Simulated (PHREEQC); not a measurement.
PHREEQC input (ion-association model, phreeqc.dat):

```
SOLUTION 1
  temp 35
  units mmol/kgw
  pH 7 charge
  Cl 16.7
  Fe(3) 4.7
  S(6) 9.3
  Mg 9.3
  C(4) 9.8
  Na 12.4
END
```

Output:

```
Initial solution 1.

-----------------------------Solution composition------------------------------

	Elements           Molality       Moles

	C(4)              9.800e-03   9.800e-03
	Cl                1.670e-02   1.670e-02
	Fe(3)             4.700e-03   4.700e-03
	Mg                9.300e-03   9.300e-03
	Na                1.240e-02   1.240e-02
	S(6)              9.300e-03   9.300e-03

----------------------------Description of solution----------------------------

                                       pH  =   4.977      Charge balance
                                       pe  =   4.000
    Specific Conductance (µS/cm,  35°C)  = 3677
                        Density (g/cm³)  =   0.99626
                               Volume (L)  =   1.00663
                        Activity of water  =   0.999
                 Ionic strength (mol/kgw)  =   4.286e-02
                       Mass of water (kg)  =   1.000e+00
                 Total alkalinity (eq/kg)  =   4.000e-04
                       Total CO2 (mol/kg)  =   9.800e-03
                       Temperature (°C)  =  35.00
                  Electrical balance (eq)  =   2.116e-13
 Percent error, 100*(Cat-|An|)/(Cat+|An|)  =   0.00
                               Iterations  =   8
                                  Total H  = 1.110223e+02
                                  Total O  = 5.557283e+01

----------------------------Distribution of species----------------------------

                                               Log       Log       Log    mole V
   Species          Molality    Activity  Molality  Activity     Gamma  cm³/mol

   H+              1.230e-05   1.055e-05    -4.910    -4.977    -0.067      0.00
   OH-             2.418e-09   1.980e-09    -8.617    -8.703    -0.087     -3.62
   H2O             5.551e+01   9.990e-01     1.744    -0.000     0.000     18.12
C(4)          9.800e-03
   CO2             9.253e-03   9.345e-03    -2.034    -2.029     0.004     34.92
   HCO3-           5.192e-04   4.333e-04    -3.285    -3.363    -0.079     25.53
   MgHCO3+         2.080e-05   1.712e-05    -4.682    -4.766    -0.084      5.83
   NaHCO3          2.316e-06   2.339e-06    -5.635    -5.631     0.004      1.80
   (CO2)2          2.168e-06   2.189e-06    -5.664    -5.660     0.004     69.83
   MgCO3           8.098e-09   8.178e-09    -8.092    -8.087     0.004    -17.09
   CO3-2           4.736e-09   2.298e-09    -8.325    -8.639    -0.314     -4.14
   NaCO3-          8.544e-10   7.067e-10    -9.068    -9.151    -0.082      0.03
Cl            1.670e-02
   Cl-             1.670e-02   1.372e-02    -1.777    -1.863    -0.085     18.44
   FeCl+2          8.916e-08   4.263e-08    -7.050    -7.370    -0.320     (0)
   FeCl2+          2.312e-09   1.922e-09    -8.636    -8.716    -0.080     (0)
   FeCl3           2.611e-12   2.637e-12   -11.583   -11.579     0.004     (0)
Fe(3)         4.700e-03
   Fe(OH)2+        4.438e-03   3.704e-03    -2.353    -2.431    -0.079     (0)
   FeOH+2          1.712e-04   8.183e-05    -3.767    -4.087    -0.320     (0)
   Fe(OH)3         6.822e-05   6.890e-05    -4.166    -4.162     0.004     (0)
   Fe3(OH)4+5      4.392e-06   3.830e-08    -5.357    -7.417    -2.060     (0)
   FeSO4+          3.687e-06   3.066e-06    -5.433    -5.513    -0.080     (0)
   Fe2(OH)2+4      2.514e-06   1.208e-07    -5.600    -6.918    -1.318     (0)
   Fe+3            3.007e-07   7.572e-08    -6.522    -7.121    -0.599     (0)
   Fe(SO4)2-       2.510e-07   2.076e-07    -6.600    -6.683    -0.082     (0)
   FeCl+2          8.916e-08   4.263e-08    -7.050    -7.370    -0.320     (0)
   Fe(OH)4-        1.052e-08   8.779e-09    -7.978    -8.057    -0.079     (0)
   FeCl2+          2.312e-09   1.922e-09    -8.636    -8.716    -0.080     (0)
   FeHSO4+2        1.873e-10   8.768e-11    -9.728   -10.057    -0.330     (0)
   FeCl3           2.611e-12   2.637e-12   -11.583   -11.579     0.004     (0)
H(0)          1.417e-21
   H2              7.084e-22   7.154e-22   -21.150   -21.145     0.004     28.60
Mg            9.300e-03
   Mg+2            6.440e-03   3.198e-03    -2.191    -2.495    -0.304    -21.68
   MgSO4           2.839e-03   2.867e-03    -2.547    -2.543     0.004      6.17
   MgHCO3+         2.080e-05   1.712e-05    -4.682    -4.766    -0.084      5.83
   MgCO3           8.098e-09   8.178e-09    -8.092    -8.087     0.004    -17.09
   MgOH+           3.127e-09   2.635e-09    -8.505    -8.579    -0.074     (0)
Na            1.240e-02
   Na+             1.220e-02   1.014e-02    -1.913    -1.994    -0.081     -0.78
   NaSO4-          1.930e-04   1.610e-04    -3.715    -3.793    -0.079     14.92
   NaHCO3          2.316e-06   2.339e-06    -5.635    -5.631     0.004      1.80
   NaCO3-          8.544e-10   7.067e-10    -9.068    -9.151    -0.082      0.03
   NaOH            1.988e-21   2.008e-21   -20.702   -20.697     0.004     (0)
O(0)          0.000e+00
   O2              0.000e+00   0.000e+00   -46.972   -46.967     0.004     31.10
S(6)          9.300e-03
   SO4-2           6.259e-03   2.981e-03    -2.203    -2.526    -0.322     16.21
   MgSO4           2.839e-03   2.867e-03    -2.547    -2.543     0.004      6.17
   NaSO4-          1.930e-04   1.610e-04    -3.715    -3.793    -0.079     14.92
   HSO4-           4.636e-06   3.835e-06    -5.334    -5.416    -0.082     40.99
   FeSO4+          3.687e-06   3.066e-06    -5.433    -5.513    -0.080     (0)
   Fe(SO4)2-       2.510e-07   2.076e-07    -6.600    -6.683    -0.082     (0)
   FeHSO4+2        1.873e-10   8.768e-11    -9.728   -10.057    -0.330     (0)

------------------------------Saturation indices-------------------------------

  Phase               SI** log IAP   log K(308 K,   1 atm)

  CO2(g)           -0.45     -2.03   -1.58  CO2
  Fe(OH)3(a)        2.92      7.81    4.89  Fe(OH)3
  Goethite          9.15      7.81   -1.34  FeOOH
  H2(g)           -18.02    -21.15   -3.12  H2
  H2O(g)           -1.26     -0.00    1.26  H2O
  Halite           -5.43     -3.86    1.58  NaCl
  Hematite         20.36     15.62   -4.74  Fe2O3
  O2(g)           -44.01    -46.97   -2.96  O2

**For a gas, SI = log10(fugacity). Fugacity = pressure * phi / 1 atm.
  For ideal gases, phi = 1.
```

No solid was allowed to form. The solution is supersaturated, for example in Hematite (slow to form), Goethite (slow to form), so a real one may precipitate; this is no full list. Rows of some solids may be left out of the saturation table. The pe isn't typed and stays at its default of 4, so the indices of metals, sulfur and redox gases mean little. The printed conductance leaves out ions that have no diffusion coefficient in the database. Solids whose constants lack an enthalpy keep their 25 °C log K in the table.
